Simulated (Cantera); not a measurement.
A freely propagating, adiabatic, planar premixed flame of C2H4 : O2 : N2 = 1 : 2 : 5.6 (molar parts), equivalence ratio 1.5, unburnt at 500 K and 1500 Torr; mixture-averaged transport, grid criteria slope 0.08 and curve 0.16, no radiation.

Cantera simulation using GRI-Mech 3.0 (53 species, 325 reactions); the numbers are that mechanism's predictions, not measurements. GRI-Mech 3.0 was tuned for natural gas; its chemistry of ethylene as a main component is partial and can be far from experiment. Burning velocities carry a grid error of a few per cent, more on coarse grids.

Task: What does this change do: inlet temperature 500 to 523 K?

Result: 
```tsv
quantity	before	after
laminar burning velocity	225 cm/s	242 cm/s
thermal thickness	0.100 mm	0.0997 mm
peak x(HO2)	0.00136	0.00138
peak x(CH2)	0.000299	0.000308
peak x(CH2O)	0.00325	0.00327
peak x(O)	0.00154	0.00162
```
